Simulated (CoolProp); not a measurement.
R1234yf at 293.15 K and 0.0842 MPa flows at 0.074 m/s in a round tube of 4.6 mm bore and 45 µm roughness, fully developed (64/Re and Nu = 3.66 if laminar; Colebrook and Gnielinski if turbulent). Each further row changes one setting.

The numbers come from the reference Helmholtz-energy equation of state, Lemmon 2022 in CoolProp.

```tsv
case	Reynolds number	Darcy friction factor	pressure drop (Pa/m)	heat-transfer coefficient (W/(m² K))	mass flow (kg/h)
as stated	112	0.570	1.36	10.7	0.0178
velocity 0.148 m/s	225	0.285	2.72	10.7	0.0356
diameter 9.2 mm	225	0.285	0.341	5.34	0.0711
```

Viscosity comes from a separate model (Bell 2016), an estimate that may be off by 10 % or more. Thermal conductivity comes from a separate model (Perkins 2011).
